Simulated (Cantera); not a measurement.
Source: NASA polynomial tables (part measured, part estimated), evaluated in Cantera. Values are per mole of reaction as written; species without (g) are pure solids or liquids, kept so even where they would boil at 1 bar. TiC: taken at fixed stoichiometry.

H₂(g) + 6 Cl₂(g) + 2 TiC = 2 TiCl₃ + 2 CHCl₃(g)

| T (K) | ΔH° (kJ) | ΔS° (J/K) | ΔG° (kJ) | log10 K |
|---|---|---|---|---|
| 350 | -1279.9 | -642.9 | -1054.9 | 157.43 |
| 375 | -1279.3 | -641.3 | -1038.8 | 144.69 |
| 400 | (withheld) | (withheld) | (withheld) | (withheld) |
| 425 | (withheld) | (withheld) | (withheld) | (withheld) |
| 450 | (withheld) | (withheld) | (withheld) | (withheld) |
| 475 | -1276.9 | -635.7 | -975.0 | 107.21 |
| 500 | (withheld) | (withheld) | (withheld) | (withheld) |

Problem. What belongs in the gaps?

Solution. 
- 400, ΔH° (kJ): -1278.7
- 400, ΔS° (J/K): -639.8
- 400, ΔG° (kJ): -1022.8
- 400, log10 K: 133.56
- 425, ΔH° (kJ): -1278.1
- 425, ΔS° (J/K): -638.4
- 425, ΔG° (kJ): -1006.8
- 425, log10 K: 123.74
- 450, ΔH° (kJ): -1277.5
- 450, ΔS° (J/K): -637.0
- 450, ΔG° (kJ): -990.9
- 450, log10 K: 115.02
- 500, ΔH° (kJ): -1276.3
- 500, ΔS° (J/K): -634.3
- 500, ΔG° (kJ): -959.1
- 500, log10 K: 100.19
